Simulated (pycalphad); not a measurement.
An equivalent pycalphad script:

```python
from pycalphad import Database, equilibrium, calculate, variables as v
import numpy as np
db = Database('COST507.tdb')
comps = ['SI', 'ZR', 'VA']
phases = ['BCC_A2', 'DIAMOND_A4', 'HCP_A3', 'LIQUID', 'OMEGA', 'SI2ZR', 'SI2ZR3', 'SI3ZR5', 'SI4ZR5', 'SIZR', 'SIZR2', 'SIZR3']
eq = equilibrium(db, comps, phases, {v.X('ZR'): 0.63, v.T: np.arange(2800, 499, -100), v.P: 101325, v.N: 1}, output=['HM', 'SM'])
```

CALPHAD calculation (pycalphad, COST 507 light-alloy database (1999)), 1 atm. The database dates from 1999; later assessments differ in places, in temperatures and in the compounds included. Amounts are mole fractions of atoms. Diffusion is slow at the low end, where real alloys seldom reach equilibrium.

Results at three of the temperatures:

```
T = 2300.00 K, P = 101325 Pa, N = 1 mol of atoms
G = -211750 J/mol, H = -18549 J/mol, S = 84.00 J/(mol K)  (SER reference)
chemical potentials (J/mol): Si -246121, Zr -191563
phase             fraction      x(Si)      x(Zr)
SI3ZR5              0.9654     0.3750     0.6250
LIQUID              0.0346     0.2306     0.7694
```

```
T = 1500.00 K, P = 101325 Pa, N = 1 mol of atoms
G = -151508 J/mol, H = -50303 J/mol, S = 67.47 J/(mol K)  (SER reference)
chemical potentials (J/mol): Si -209841, Zr -117248
phase             fraction      x(Si)      x(Zr)
SI2ZR3              0.5500     0.4000     0.6000
SIZR2               0.4500     0.3333     0.6667
```

```
T = 1100.00 K, P = 101325 Pa, N = 1 mol of atoms
G = -126243 J/mol, H = -61960 J/mol, S = 58.44 J/(mol K)  (SER reference)
chemical potentials (J/mol): Si -195235, Zr -85724
phase             fraction      x(Si)      x(Zr)
SI2ZR3              0.5500     0.4000     0.6000
SIZR2               0.4500     0.3333     0.6667
```

Changes of the phase set, refined by bisection:

```csv
T (K),phases above,phases below
2491.2,liquid,liquid + SI2ZR3
2455.4,liquid + SI2ZR3,liquid + SI3ZR5
2200 ± 1,liquid + SI3ZR5,SI3ZR5 + SIZR2
2025.1,SI3ZR5 + SIZR2,SI2ZR3 + SIZR2
```

Database names, with the compositions (at.%) that they take in these runs: SI3ZR5: Zr 62 Si 38; SIZR2: Zr 67 Si 33; SI2ZR3: Zr 60 Si 40.
